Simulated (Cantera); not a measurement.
# Equilibrium for thermal oxidation and active oxidation of silicon: Si + O2 + H2

Charge: 1 mol Si, a varied amount of O2, 5.8 mol H2, at 133 Pa.

Cantera equilibrium calculation (NASA polynomials, part measured and part estimated; ideal gas, pure solids and liquids). Candidate condensed phases: H2O, Si, SiO2; 18 gas species. Mutual solubility and eutectic melting of coexisting phases are not modelled. The tables hold silica as quartz up to 1696 K and as liquid above; real silica turns to tridymite and cristobalite and melts near 1996 K. Kinetics and transport are ignored.

Stable condensed phases:

```
T in K \ n(O2) in mol
         0.095  0.14  0.19  0.28  0.39  0.56  0.79   1.1   1.6   2.3
   1725      A     A     A     A     A     B     B     B     B     B
   1650      A     A     A     A     A     B     B     B     B     B
   1575      A     A     A     A     A     B     B     B     B     B
   1500      A     A     A     A     A     B     B     B     B     B
   1425      A     A     A     A     C     C     B     B     B     B
   1350      C     C     C     C     C     C     C     B     B     B
   1275      C     C     C     C     C     C     C     B     B     B
   1200      C     C     C     C     C     C     C     B     B     B
   1125      C     C     C     C     C     C     C     B     B     B
   1050      C     C     C     C     C     C     C     B     B     B
```

A: Si; B: SiO2; C: Si + SiO2.
